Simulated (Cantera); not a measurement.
A Cantera script and what it prints.

```python
import numpy as np
import cantera as ct

gas_names = """
    H2 OH
""".split()
cond_names = """
    LiOH(s) LiOH(L) Li2O(s) Li2O(L)
""".split()


# ... load() reads the species with a 1 bar reference pressure and builds the phases ...
species = {s.name: s for s in load("nasa_gas.yaml", gas_names) + load("nasa_condensed.yaml", cond_names)}
# Each term lists the table entries of one substance; the one whose range holds T is used.
reactions = {
    '4 LiOH = H2(g) + 2 Li2O + 2 OH(g)':
        [(-4, ['LiOH(s)', 'LiOH(L)']), (1, ['H2']), (2, ['Li2O(s)', 'Li2O(L)']), (2, ['OH'])],
}


def pick(names, T):
    return next(species[n] for n in names if species[n].thermo.min_temp <= T <= species[n].thermo.max_temp)


results = []
for label, terms in reactions.items():
    print(label)
    print("     T/K   dH/kJ  dS/(J/K)   dG/kJ   log10 K")
    for T in [300, 1175, 1250, 1325, 1400, 1475, 1550, 1625, 1700, 1775, 1850, 1925]:
        used = [(nu, pick(names, T)) for nu, names in terms]
        dH = sum(nu * s.thermo.h(T) for nu, s in used) / 1e6
        dS = sum(nu * s.thermo.s(T) for nu, s in used) / 1e3
        dG = dH - T * dS / 1e3
        logK = -dG * 1e6 / (ct.gas_constant * T * np.log(10))
        results.append((label, T, dH, dS, dG, logK, [s.name for _, s in used]))
        print(f"{T:8g} {dH:8.1f} {dS:8.1f} {dG:8.1f} {logK:8.2f}")
```

Output:

```
4 LiOH = H2(g) + 2 Li2O + 2 OH(g)
     T/K   dH/kJ  dS/(J/K)   dG/kJ   log10 K
     300    821.1    402.3    700.4  -121.95
    1175    688.2    227.2    421.2   -18.73
    1250    682.9    222.8    404.4   -16.90
    1325    677.9    218.9    387.8   -15.29
    1400    673.2    215.5    371.5   -13.86
    1475    668.7    212.3    355.5   -12.59
    1550    664.4    209.5    339.7   -11.45
    1625    660.3    206.9    324.0   -10.42
    1700    656.4    204.6    308.6    -9.48
    1775    652.7    202.5    293.3    -8.63
    1850    766.3    264.1    277.8    -7.84
    1925    763.0    262.3    258.1    -7.00
```

Cantera with NASA thermochemical tables; ideal gases at 1 bar, condensed phases pure. Condensed species are held in their standard states even where they would react or evaporate.
